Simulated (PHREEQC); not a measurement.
Part of a PHREEQC output (ion-association model, phreeqc.dat) (species under 1e-09 mol/kgw left out):

```
Initial solution 1.

-----------------------------Solution composition------------------------------

	Elements           Molality       Moles

	Cl                2.400e-04   2.400e-04
	Pb                1.200e-04   1.200e-04

----------------------------Description of solution----------------------------

                                       pH  =   5.837      Charge balance
                                       pe  =   4.000
    Specific Conductance (µS/cm,  25°C)  = 34
                        Density (g/cm³)  =   0.99707
                               Volume (L)  =   1.00297
                        Activity of water  =   1.000
                 Ionic strength (mol/kgw)  =   3.565e-04
                       Mass of water (kg)  =   1.000e+00
                 Total alkalinity (eq/kg)  =   3.699e-19
                       Temperature (°C)  =  25.00
                  Electrical balance (eq)  =   1.303e-17
 Percent error, 100*(Cat-|An|)/(Cat+|An|)  =   0.00
                               Iterations  =   6
                                  Total H  = 1.110124e+02
                                  Total O  = 5.550622e+01

----------------------------Distribution of species----------------------------

                                               Log       Log       Log    mole V
   Species          Molality    Activity  Molality  Activity     Gamma  cm³/mol

   H+              1.487e-06   1.456e-06    -5.828    -5.837    -0.009      0.00
   OH-             7.105e-09   6.952e-09    -8.148    -8.158    -0.009     -4.12
   H2O             5.551e+01   1.000e+00     1.744    -0.000     0.000     18.07
Cl            2.400e-04
   Cl-             2.390e-04   2.339e-04    -3.622    -3.631    -0.009     18.06
   PbCl+           1.025e-06   1.003e-06    -5.989    -5.999    -0.009      7.94
Pb            1.200e-04
   Pb+2            1.175e-04   1.078e-04    -3.930    -3.968    -0.038    -15.59
   PbOH+           1.475e-06   1.443e-06    -5.831    -5.841    -0.009     (0)
   PbCl+           1.025e-06   1.003e-06    -5.989    -5.999    -0.009      7.94
   Pb2OH+3         4.229e-09   3.481e-09    -8.374    -8.458    -0.085     (0)

------------------------------Saturation indices-------------------------------

  Phase               SI** log IAP   log K(298 K,   1 atm)

  H2(g)           -19.72    -22.82   -3.10  H2
  H2O(g)           -1.50     -0.00    1.50  H2O
  O2(g)           -43.84    -46.73   -2.89  O2
  Pb(OH)2          -0.44      7.71    8.15  Pb(OH)2

**For a gas, SI = log10(fugacity). Fugacity = pressure * phi / 1 atm.
  For ideal gases, phi = 1.
```

What share of the Pb does its main species hold, and what mean charge does dissolved Pb carry?

Pb+2 holds 98 % of the Pb; over all its species the charge per Pb is 1.98.

Precipitation was switched off in this run. Rows of some solids may be left out of the saturation table. The pe isn't typed and stays at its default of 4, so the indices of metals, sulfur and redox gases mean little.
